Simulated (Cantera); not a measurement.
Cantera run, input and output.

```python
import numpy as np
import cantera as ct

gas = ct.Solution("gri30.yaml")
gas.TPX = 400, 500000, {'C2H6': 1, 'O2': 5.38, 'N2': 20.2}
inlet = ct.Reservoir(gas, clone=True)
gas.equilibrate("HP")  # start burning
reactor = ct.IdealGasConstPressureReactor(gas, energy="on", clone=False)
exhaust = ct.Reservoir(gas, clone=True)
tau = [0.03, 0.018, 0.011, 0.0063, 0.0037, 0.0022, 0.0013, 0.00078, 0.00046, 0.00027, 0.00016, 9.6e-05, 5.7e-05][0]
for a, b in ((inlet, reactor), (reactor, exhaust)):
    ct.MassFlowController(a, b, mdot=lambda t: reactor.mass / tau)
net = ct.ReactorNet([reactor])
show = ['C2H6', 'O2', 'H2O2', 'N2O', 'C2H4']

rows = []
print(f"{'tau/s':>10s}{'T/K':>9s}" + "".join(f"{s:>11s}" for s in show))
for tau in [0.03, 0.018, 0.011, 0.0063, 0.0037, 0.0022, 0.0013, 0.00078, 0.00046, 0.00027, 0.00016, 9.6e-05, 5.7e-05]:
    net.initial_time = 0.0
    net.advance(30 * tau)
    before = gas.X
    net.advance(40 * tau)
    drift = np.max(np.abs(gas.X - before) / (gas.X + 1e-9))
    rows.append([gas.T, *gas[show].X, drift])
    print(f"{tau:10.3e}{gas.T:9.1f}" + "".join(f"{x:11.3e}" for x in gas[show].X))
```

It prints:

```
     tau/s      T/K       C2H6         O2       H2O2        N2O       C2H4
 3.000e-02   1865.1  1.286e-06  6.935e-02  1.428e-07  8.716e-07  4.256e-06
 1.800e-02   1863.2  1.904e-06  6.939e-02  1.711e-07  1.077e-06  6.171e-06
 1.100e-02   1860.8  2.750e-06  6.945e-02  2.061e-07  1.310e-06  8.669e-06
 6.300e-03   1857.0  4.126e-06  6.956e-02  2.564e-07  1.590e-06  1.248e-05
 3.700e-03   1852.0  6.043e-06  6.971e-02  3.165e-07  1.831e-06  1.733e-05
 2.200e-03   1845.4  8.754e-06  6.995e-02  3.882e-07  1.997e-06  2.346e-05
 1.300e-03   1836.4  1.277e-05  7.031e-02  4.762e-07  2.065e-06  3.136e-05
 7.800e-04   1824.6  1.859e-05  7.083e-02  5.793e-07  2.031e-06  4.101e-05
 4.600e-04   1808.0  2.786e-05  7.164e-02  7.089e-07  1.909e-06  5.372e-05
 2.700e-04   1784.7  4.330e-05  7.292e-02  8.725e-07  1.720e-06  7.106e-05
 1.600e-04   1751.2  7.112e-05  7.499e-02  1.085e-06  1.478e-06  9.780e-05
 9.600e-05   1695.2  1.373e-04  7.895e-02  1.422e-06  1.141e-06  1.596e-04
 5.700e-05    400.0  3.762e-02  2.024e-01 -1.114e-17 -1.825e-20 -1.248e-16
```

Cantera simulation using GRI-Mech 3.0 (53 species, 325 reactions); the numbers are that mechanism's predictions, not measurements.
